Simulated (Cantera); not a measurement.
Feed: 1 mol Si₂H₆, a varied amount of CO₂, at 0.100 bar.

These are equilibrium values from Cantera (NASA tables, ideal gas, pure condensed phases), not measurements of a reactor. Candidate condensed phases: C, C₆H₆, C₇H₈, C₈H₁₈, H₂O, Si, SiC, SiO₂; 123 gas species. The feed counts by its element totals alone. Mutual solubility and eutectic melting of coexisting phases are not modelled. The tables hold silica as quartz up to 1696 K and as liquid above; real silica turns to tridymite and cristobalite and melts near 1996 K. The numbers say what is thermodynamically allowed, not how fast it happens.

**Question.** What condenses at these points (T in K, n(CO₂) in mol): (1425, 1.1); (1375, 4); (1725, 2.7); (1325, 1.1); (1475, 5.8); (1475, 3.3); (1225, 3.3)?

**Answer.** 
```json
[
 {"T (K)": "1425", "n(CO₂) in mol": "1.1", "condensed phases": "SiC + SiO₂", "Si condensed (%)": "100.0"},
 {"T (K)": "1375", "n(CO₂) in mol": "4", "condensed phases": "C + SiO₂", "Si condensed (%)": "100.0"},
 {"T (K)": "1725", "n(CO₂) in mol": "2.7", "condensed phases": "SiC + SiO₂", "Si condensed (%)": "85.5"},
 {"T (K)": "1325", "n(CO₂) in mol": "1.1", "condensed phases": "C + SiC + SiO₂", "Si condensed (%)": "100.0"},
 {"T (K)": "1475", "n(CO₂) in mol": "5.8", "condensed phases": "SiO₂", "Si condensed (%)": "100.0"},
 {"T (K)": "1475", "n(CO₂) in mol": "3.3", "condensed phases": "C + SiO₂", "Si condensed (%)": "100.0"},
 {"T (K)": "1225", "n(CO₂) in mol": "3.3", "condensed phases": "C + SiO₂", "Si condensed (%)": "100.0"}
]
```
